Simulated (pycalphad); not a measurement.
An equivalent pycalphad script:

```python
from pycalphad import Database, equilibrium, calculate, variables as v
import numpy as np
db = Database('COST507.tdb')
comps = ['TI', 'SI', 'VA']
phases = ['BCC_A2', 'DIAMOND_A4', 'HCP_A3', 'LIQUID', 'SI2TI', 'SI3TI5', 'SI4TI5', 'SITI', 'SITI3']
eq = equilibrium(db, comps, phases, {v.X('SI'): 0.0045, v.T: np.arange(2600, 499, -40), v.P: 101325, v.N: 1}, output=['HM', 'SM'])
```

Source of the numbers: pycalphad with the COST 507 light-alloy database (1999); pressure 1 atm. The database dates from 1999; later assessments differ in places, in temperatures and in the compounds included. Phase fractions are per mole of atoms. Diffusion is slow at the low end, where real alloys seldom reach equilibrium.

Results at three of the temperatures:

```
T = 1680.00 K, P = 101325 Pa, N = 1 mol of atoms
G = -98192 J/mol, H = 45645 J/mol, S = 85.62 J/(mol K)  (SER reference)
chemical potentials (J/mol): Ti -97334, Si -288087
phase             fraction      x(Ti)      x(Si)
BCC_A2              1.0000     0.9955     0.0045
```

```
T = 1320.00 K, P = 101325 Pa, N = 1 mol of atoms
G = -68726 J/mol, H = 34131 J/mol, S = 77.92 J/(mol K)  (SER reference)
chemical potentials (J/mol): Ti -67878, Si -256362
phase             fraction      x(Ti)      x(Si)
BCC_A2              1.0000     0.9955     0.0045
```

```
T = 920.00 K, P = 101325 Pa, N = 1 mol of atoms
G = -40515 J/mol, H = 17157 J/mol, S = 62.69 J/(mol K)  (SER reference)
chemical potentials (J/mol): Ti -39687, Si -223645
phase             fraction      x(Ti)      x(Si)
HCP_A3              0.9990     0.9958     0.0042
SITI3               0.0010     0.7500     0.2500
```

Changes of the phase set, refined by bisection:

```
T (K)   phases above  phases below
------  ------------  ------------
1932.6        liquid  bcc + liquid
1879.6  bcc + liquid           bcc
1148.6           bcc     bcc + hcp
1140.6     bcc + hcp           hcp
1001.1           hcp   hcp + SITI3
```

Database names, with the compositions (at.%) that they take in these runs: SITI3: Ti 75 Si 25. BCC_A2 is bcc; HCP_A3 is hcp.
